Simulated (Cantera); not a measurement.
A perfectly stirred reactor is fed with C₂H₄ : O₂ : N₂ = 1 : 6.12 : 23 (molar parts), equivalence ratio 0.49, at 0.859 atm; it is adiabatic with a 525 K inlet, and is followed from long to short residence time, starting on the burning branch (τ in s: 0.024, 0.012, 0.0056, 0.0027, 0.0013, 0.00062, 0.0003, 0.00014, 7e-05, 3.4e-05, 1.6e-05, 7.8e-06, 3.8e-06).

Model: GRI-Mech 3.0 (53 species, 325 reactions), integrated in Cantera. GRI-Mech 3.0 was tuned for natural gas; its chemistry of ethylene as a main component is partial and can be far from experiment.

Question: What does this change do: inlet temperature 525 to 425 K?

Answer: 
```
quantity                                                                       before                                 after
------------------------------------------------  -----------------------------------  ------------------------------------
blow-out, bracketed by the residence times tried  burning at 0.140 ms, out at 70.0 µs  burning at 0.300 ms, out at 0.140 ms
x(C₂H₄) at τ = 24.0 ms                                                        1.13e-5                               1.45e-5
x(O₂) at τ = 24.0 ms                                                            0.103                                 0.104
x(C₂H₂) at τ = 24.0 ms                                                        1.85e-6                               1.93e-6
x(CH₄) at τ = 24.0 ms                                                         1.03e-7                               1.31e-7
x(HO₂) at τ = 24.0 ms                                                         3.86e-6                               4.99e-6
x(C₂H₄) at τ = 0.300 ms                                                      0.000221                              0.000341
x(O₂) at τ = 0.300 ms                                                           0.110                                 0.113
x(C₂H₂) at τ = 0.300 ms                                                       1.05e-5                               1.30e-5
x(CH₄) at τ = 0.300 ms                                                        6.75e-6                               1.54e-5
x(HO₂) at τ = 0.300 ms                                                        4.20e-5                               5.81e-5
```
